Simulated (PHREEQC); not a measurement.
Part of a PHREEQC output (Pitzer model, pitzer.dat) (species under 1e-09 mol/kgw left out):

```
Initial solution 1.

-----------------------------Solution composition------------------------------

	Elements           Molality       Moles

	Cl                8.200e-03   8.200e-03
	Mn                2.400e-02   2.400e-02
	S(6)              2.400e-02   2.400e-02

----------------------------Description of solution----------------------------

                                       pH  =   2.392      Charge balance
                                       pe  =   4.000
    Specific Conductance (µS/cm,  25°C)  = 6242
                        Density (g/cm³)  =   1.00079
                               Volume (L)  =   1.00313
                        Activity of water  =   0.999
                 Ionic strength (mol/kgw)  =   9.820e-02
                       Mass of water (kg)  =   1.000e+00
                 Total alkalinity (eq/kg)  =  -8.200e-03
                       Temperature (°C)  =  25.00
                  Electrical balance (eq)  =   7.025e-13
 Percent error, 100*(Cat-|An|)/(Cat+|An|)  =   0.00
                               Iterations  =  13
                         Gamma iterations  =   3
                      Osmotic coefficient  =   0.73983
                         Density of water  =   0.99704
                                  Total H  = 1.110206e+02
                                  Total O  = 5.560222e+01

----------------------------Distribution of species----------------------------

                                                    MacInnes  MacInnes
                                MacInnes       Log       Log       Log    mole V
   Species          Molality    Activity  Molality  Activity     Gamma  cm³/mol

   H+              5.198e-03   4.051e-03    -2.284    -2.392    -0.108      0.00
   H2O             5.551e+01   9.992e-01     1.744    -0.000     0.000     18.07
Cl            8.200e-03
   Cl-             8.200e-03   6.307e-03    -2.086    -2.200    -0.114     18.34
Mn            2.400e-02
   Mn+2            2.400e-02   7.772e-03    -1.620    -2.109    -0.490    -18.17
S(6)          2.400e-02
   SO4-2           2.100e-02   5.611e-03    -1.678    -2.251    -0.573     15.82
   HSO4-           3.002e-03   2.165e-03    -2.523    -2.665    -0.142     40.53

------------------------------Saturation indices-------------------------------

  Phase               SI** log IAP   log K(298 K,   1 atm)

  H2O(g)           -1.50     -0.00    1.50  H2O

**For a gas, SI = log10(fugacity). Fugacity = pressure * phi / 1 atm.
  For ideal gases, phi = 1.
```

**Question.** What share of the S does its main species hold, and what mean charge does dissolved S carry?

**Answer.** SO4-2 holds 87 % of the S; over all its species the charge per S is -1.87.

Precipitation was switched off in this run. Complexes and solids missing from the database can't appear. Rows of some solids may be left out of the saturation table. The pe isn't typed and stays at its default of 4, so the indices of metals, sulfur and redox gases mean little.
